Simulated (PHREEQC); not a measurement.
PHREEQC input (ion-association model, wateq4f.dat):

```
SOLUTION 1
  temp 25
  units mol/kgw
  pH 7 charge
  F 0.007032
  Cs 3.2e-05
  Cl 3.1e-05
END
```

Output (species under 1e-10 mol/kgw left out):

```
Initial solution 1.

-----------------------------Solution composition------------------------------

	Elements           Molality       Moles

	Cl                3.100e-05   3.100e-05
	Cs                3.200e-05   3.200e-05
	F                 7.032e-03   7.032e-03

----------------------------Description of solution----------------------------

                                       pH  =   2.736      Charge balance
                                       pe  =   4.000
                        Activity of water  =   1.000
                 Ionic strength (mol/kgw)  =   1.954e-03
                       Mass of water (kg)  =   1.000e+00
                 Total alkalinity (eq/kg)  =  -7.031e-03
                       Temperature (°C)  =  25.00
                  Electrical balance (eq)  =  -2.427e-14
 Percent error, 100*(Cat-|An|)/(Cat+|An|)  =  -0.00
                               Iterations  =   7
                                  Total H  = 1.110195e+02
                                  Total O  = 5.550622e+01

----------------------------Distribution of species----------------------------

                                               Log       Log       Log    mole V
   Species          Molality    Activity  Molality  Activity     Gamma  cm³/mol

   H+              1.922e-03   1.836e-03    -2.716    -2.736    -0.020      0.00
   H2O             5.551e+01   9.998e-01     1.744    -0.000     0.000     18.07
Cl            3.100e-05
   Cl-             3.100e-05   2.951e-05    -4.509    -4.530    -0.021     (0)
Cs            3.200e-05
   Cs+             3.200e-05   3.047e-05    -4.495    -4.516    -0.021     (0)
F             7.032e-03
   HF              4.945e-03   4.947e-03    -2.306    -2.306     0.000     (0)
   F-              1.888e-03   1.797e-03    -2.724    -2.746    -0.021     (0)
   H2F2            6.376e-05   6.379e-05    -4.195    -4.195     0.000     (0)
   HF2-            3.583e-05   3.411e-05    -4.446    -4.467    -0.021     (0)

------------------------------Saturation indices-------------------------------

  Phase               SI** log IAP   log K(298 K,   1 atm)

  H2(g)           -13.47    -16.62   -3.15  H2
  H2O(g)           -1.51     -0.00    1.51  H2O
  O2(g)           -56.24    -59.14   -2.89  O2

**For a gas, SI = log10(fugacity). Fugacity = pressure * phi / 1 atm.
  For ideal gases, phi = 1.
```

This is a speciation only: nothing precipitates in the calculation. Rows of some solids may be left out of the saturation table. The pe isn't typed and stays at its default of 4, so the indices of metals, sulfur and redox gases mean little.
